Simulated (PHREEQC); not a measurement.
PHREEQC input (ion-association model, phreeqc.dat):

```
SOLUTION 1
  temp 66
  units mmol/kgw
  pH 7 charge
  Cl 3.2
  Ca 1.6
  P 9.3
  Na 18.6
  S(6) 0.089
  Mg 0.089
END
```

Output:

```
Initial solution 1.

-----------------------------Solution composition------------------------------

	Elements           Molality       Moles

	Ca                1.600e-03   1.600e-03
	Cl                3.200e-03   3.200e-03
	Mg                8.900e-05   8.900e-05
	Na                1.860e-02   1.860e-02
	P                 9.300e-03   9.300e-03
	S(6)              8.900e-05   8.900e-05

----------------------------Description of solution----------------------------

                                       pH  =   8.055      Charge balance
                                       pe  =   4.000
    Specific Conductance (µS/cm,  66°C)  = 3550
                        Density (g/cm³)  =   0.98137
                               Volume (L)  =   1.02052
                        Activity of water  =   0.999
                 Ionic strength (mol/kgw)  =   2.700e-02
                       Mass of water (kg)  =   1.000e+00
                 Total alkalinity (eq/kg)  =   9.300e-03
                       Temperature (°C)  =  66.00
                  Electrical balance (eq)  =  -1.155e-16
 Percent error, 100*(Cat-|An|)/(Cat+|An|)  =  -0.00
                               Iterations  =   9
                                  Total H  = 1.110218e+02
                                  Total O  = 5.554379e+01

----------------------------Distribution of species----------------------------

                                               Log       Log       Log    mole V
   Species          Molality    Activity  Molality  Activity     Gamma  cm³/mol

   OH-             1.787e-05   1.499e-05    -4.748    -4.824    -0.076     -3.90
   H+              1.014e-08   8.818e-09    -7.994    -8.055    -0.061      0.00
   H2O             5.551e+01   9.995e-01     1.744    -0.000     0.000     18.38
Ca            1.600e-03
   CaHPO4          7.603e-04   7.651e-04    -3.119    -3.116     0.003     (0)
   CaPO4-          4.758e-04   4.050e-04    -3.323    -3.393    -0.070     (0)
   Ca+2            3.570e-04   1.872e-04    -3.447    -3.728    -0.281    -17.95
   CaH2PO4+        4.968e-06   4.229e-06    -5.304    -5.374    -0.070     (0)
   CaSO4           1.840e-06   1.852e-06    -5.735    -5.732     0.003      8.47
   CaOH+           4.171e-09   3.521e-09    -8.380    -8.453    -0.074     (0)
   CaHSO4+         2.687e-13   2.268e-13   -12.571   -12.644    -0.074     (0)
Cl            3.200e-03
   Cl-             3.200e-03   2.691e-03    -2.495    -2.570    -0.075     18.07
H(0)          7.641e-28
   H2              3.821e-28   3.845e-28   -27.418   -27.415     0.003     28.58
Mg            8.900e-05
   MgHPO4          4.497e-05   4.525e-05    -4.347    -4.344     0.003     (0)
   MgPO4-          2.808e-05   2.390e-05    -4.552    -4.622    -0.070     (0)
   Mg+2            1.537e-05   8.187e-06    -4.813    -5.087    -0.274    -22.91
   MgH2PO4+        2.768e-07   2.356e-07    -6.558    -6.628    -0.070     (0)
   MgSO4           2.049e-07   2.062e-07    -6.688    -6.686     0.003      6.81
   MgOH+           1.018e-07   8.731e-08    -6.992    -7.059    -0.067     (0)
Na            1.860e-02
   Na+             1.846e-02   1.564e-02    -1.734    -1.806    -0.072      0.03
   NaHPO4-         1.362e-04   1.160e-04    -3.866    -3.936    -0.070     35.45
   NaSO4-          4.914e-06   4.183e-06    -5.309    -5.379    -0.070     12.11
   NaOH            2.330e-17   2.345e-17   -16.633   -16.630     0.003     (0)
O(0)          2.400e-26
   O2              1.200e-26   1.208e-26   -25.921   -25.918     0.003     32.63
P             9.300e-03
   HPO4-2          7.329e-03   3.803e-03    -2.135    -2.420    -0.285      4.89
   CaHPO4          7.603e-04   7.651e-04    -3.119    -3.116     0.003     (0)
   H2PO4-          5.185e-04   4.413e-04    -3.285    -3.355    -0.070     32.17
   CaPO4-          4.758e-04   4.050e-04    -3.323    -3.393    -0.070     (0)
   NaHPO4-         1.362e-04   1.160e-04    -3.866    -3.936    -0.070     35.45
   MgHPO4          4.497e-05   4.525e-05    -4.347    -4.344     0.003     (0)
   MgPO4-          2.808e-05   2.390e-05    -4.552    -4.622    -0.070     (0)
   CaH2PO4+        4.968e-06   4.229e-06    -5.304    -5.374    -0.070     (0)
   PO4-3           1.869e-06   3.995e-07    -5.728    -6.398    -0.670    -26.81
   MgH2PO4+        2.768e-07   2.356e-07    -6.558    -6.628    -0.070     (0)
   H3PO4           8.749e-10   8.804e-10    -9.058    -9.055     0.003     48.81
S(6)          8.900e-05
   SO4-2           8.204e-05   4.246e-05    -4.086    -4.372    -0.286     16.55
   NaSO4-          4.914e-06   4.183e-06    -5.309    -5.379    -0.070     12.11
   CaSO4           1.840e-06   1.852e-06    -5.735    -5.732     0.003      8.47
   MgSO4           2.049e-07   2.062e-07    -6.688    -6.686     0.003      6.81
   HSO4-           1.194e-10   1.008e-10    -9.923    -9.997    -0.074     41.57
   CaHSO4+         2.687e-13   2.268e-13   -12.571   -12.644    -0.074     (0)

------------------------------Saturation indices-------------------------------

  Phase               SI** log IAP   log K(339 K,   1 atm)

  Gypsum           -3.42     -8.10   -4.68  CaSO4:2H2O
  H2(g)           -24.28    -27.42   -3.14  H2
  H2O(g)           -0.59     -0.00    0.59  H2O
  Halite           -5.97     -4.38    1.60  NaCl
  Hydroxyapatite   12.94      6.32   -6.62  Ca5(PO4)3OH
  O2(g)           -22.84    -25.92   -3.08  O2

**For a gas, SI = log10(fugacity). Fugacity = pressure * phi / 1 atm.
  For ideal gases, phi = 1.
```

This is a speciation only: nothing precipitates in the calculation. Saturation is exceeded, for instance for Hydroxyapatite; the values hold only as long as no solid forms. Constants without temperature data keep their 25 °C values here. Rows of some solids may be left out of the saturation table. The pe isn't typed and stays at its default of 4, so the indices of metals, sulfur and redox gases mean little. Solids whose constants lack an enthalpy keep their 25 °C log K in the table.
